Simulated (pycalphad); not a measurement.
CALPHAD calculation (pycalphad, COST 507 light-alloy database (1999)), 1 atm. The database dates from 1999; later assessments differ in places, in temperatures and in the compounds included.

Problem. Which phases does Cu-42 at.% Si hold at 747 K, with what compositions and amounts?

Solution. CU19SI6_ETA with 24.0 at.% Si and DIAMOND_A4 with 100 at.% Si. The lever rule gives (42 − 24.0)/(100.0 − 24.0) = 0.24 of DIAMOND_A4 and 0.76 of CU19SI6_ETA.

Problem. Which phases does Cu-11 at.% Si hold at 654 K, with what compositions and amounts?

Solution. FCC_A1 with 7.0 at.% Si and CU19SI6_ETA with 24.0 at.% Si. The lever rule gives (11 − 7.0)/(24.0 − 7.0) = 0.24 of CU19SI6_ETA and 0.76 of FCC_A1.

Problem. Which phases does Cu-77 at.% Si hold at 685 K, with what compositions and amounts?

Solution. CU19SI6_ETA with 24.0 at.% Si and DIAMOND_A4 with 100 at.% Si. The lever rule gives (77 − 24.0)/(100.0 − 24.0) = 0.70 of DIAMOND_A4 and 0.30 of CU19SI6_ETA.

Problem. Which phases does Cu-87 at.% Si hold at 623 K, with what compositions and amounts?

Solution. CU19SI6_ETA with 24.0 at.% Si and DIAMOND_A4 with 100 at.% Si. The lever rule gives (87 − 24.0)/(100.0 − 24.0) = 0.83 of DIAMOND_A4 and 0.17 of CU19SI6_ETA.

Database names, with the compositions (at.%) that they take in these runs: CU19SI6_ETA: Cu 76 Si 24. FCC_A1 is fcc; DIAMOND_A4 is diamond (Si).
